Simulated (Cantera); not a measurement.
## Silicon carbide growth: SiH4 + CH4 + H2

Feed: 1 mol SiH4, a varied amount of CH4, 22 mol H2, equilibrated at 75.0 mbar.

Cantera equilibrium calculation (NASA polynomials, part measured and part estimated; ideal gas, pure solids and liquids). Candidate condensed phases: C, C6H6, C7H8, C8H18, Si, SiC; 87 gas species. Mutual solubility and eutectic melting of coexisting phases are not modelled. Equilibrium is a limit: real reactors are often held back by kinetics, nucleation or transport.

Problem. Map the stable condensed phases over T = 2123, 2148, 2173, 2198, 2223, 2248, 2273, 2298, 2323, 2348, 2373, 2398 K and n(CH4) in mol = 0.013, 0.025, 0.045, 0.083, 0.15, 0.28, 0.51.

Solution. 
```
T in K \ n(CH4) in mol
         0.013 0.025 0.045 0.083  0.15  0.28  0.51
   2398      A     A     A     A     B     B     B
   2373      A     A     A     C     C     B     B
   2348      A     A     A     C     C     C     B
   2323      A     A     C     C     C     C     B
   2298      A     A     C     C     C     C     C
   2273      A     C     C     C     C     C     C
   2248      A     C     C     C     C     C     C
   2223      C     C     C     C     C     C     C
   2198      C     C     C     C     C     C     C
   2173      C     C     C     C     C     C     C
   2148      C     C     C     C     C     C     C
   2123      C     C     C     C     C     C     C
```
A: Si; B: SiC; C: Si + SiC.
